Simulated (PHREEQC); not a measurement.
PHREEQC input (ion-association model, phreeqc.dat):

```
SOLUTION 1
  temp 25
  units mol/kgw
  pH 7 charge
  S(6) 0.027
  Cu(2) 0.027
  B 0.011
  N(5) 0.053
END
```

Output:

```
Initial solution 1.

-----------------------------Solution composition------------------------------

	Elements           Molality       Moles

	B                 1.100e-02   1.100e-02
	Cu(2)             2.700e-02   2.700e-02
	N(5)              5.300e-02   5.300e-02
	S(6)              2.700e-02   2.700e-02

----------------------------Description of solution----------------------------

                                       pH  =   1.484      Charge balance
                                       pe  =   4.000
    Specific Conductance (µS/cm,  25°C)  = 17816
                        Density (g/cm³)  =   1.00317
                               Volume (L)  =   1.00514
                        Activity of water  =   0.997
                 Ionic strength (mol/kgw)  =   1.141e-01
                       Mass of water (kg)  =   1.000e+00
                 Total alkalinity (eq/kg)  =  -5.300e-02
                       Temperature (°C)  =  25.00
                  Electrical balance (eq)  =   6.394e-15
 Percent error, 100*(Cat-|An|)/(Cat+|An|)  =   0.00
                               Iterations  =   8
                                  Total H  = 1.110984e+02
                                  Total O  = 5.580622e+01

----------------------------Distribution of species----------------------------

                                               Log       Log       Log    mole V
   Species          Molality    Activity  Molality  Activity     Gamma  cm³/mol

   H+              4.005e-02   3.284e-02    -1.397    -1.484    -0.086      0.00
   OH-             4.091e-13   3.074e-13   -12.388   -12.512    -0.124     -3.70
   H2O             5.551e+01   9.974e-01     1.744    -0.001     0.000     18.07
B             1.100e-02
   H3BO3           1.100e-02   1.129e-02    -1.959    -1.947     0.011     39.23
   H2BO3-          2.557e-10   1.979e-10    -9.592    -9.704    -0.111     (0)
Cu(2)         2.700e-02
   Cu+2            2.176e-02   8.393e-03    -1.662    -2.076    -0.414    -25.92
   CuSO4           5.241e-03   5.381e-03    -2.281    -2.269     0.011     13.09
   CuOH+           3.355e-09   2.549e-09    -8.474    -8.594    -0.119     (0)
   Cu2(OH)2+2      7.929e-12   2.844e-12   -11.101   -11.546    -0.445     (0)
   Cu(OH)2         1.576e-13   1.618e-13   -12.802   -12.791     0.011     (0)
   Cu(OH)3-        3.826e-25   2.961e-25   -24.417   -24.529    -0.111     (0)
   Cu(OH)4-2       5.003e-36   1.795e-36   -35.301   -35.746    -0.445     (0)
H(0)          1.487e-14
   H2              7.435e-15   7.633e-15   -14.129   -14.117     0.011     28.61
N(5)          5.300e-02
   NO3-            5.300e-02   3.936e-02    -1.276    -1.405    -0.129     29.79
O(0)          0.000e+00
   O2              0.000e+00   0.000e+00   -64.159   -64.148     0.011     30.40
S(6)          2.700e-02
   HSO4-           1.295e-02   1.002e-02    -1.888    -1.999    -0.111     40.56
   SO4-2           8.805e-03   3.140e-03    -2.055    -2.503    -0.448     15.67
   CuSO4           5.241e-03   5.381e-03    -2.281    -2.269     0.011     13.09

------------------------------Saturation indices-------------------------------

  Phase               SI** log IAP   log K(298 K,   1 atm)

  H2(g)           -11.02    -14.12   -3.10  H2
  H2O(g)           -1.50     -0.00    1.50  H2O
  O2(g)           -61.26    -64.15   -2.89  O2

**For a gas, SI = log10(fugacity). Fugacity = pressure * phi / 1 atm.
  For ideal gases, phi = 1.
```

No solid was allowed to form. Complexes and solids missing from the database can't appear. Rows of some solids may be left out of the saturation table. The pe isn't typed and stays at its default of 4, so the indices of metals, sulfur and redox gases mean little.
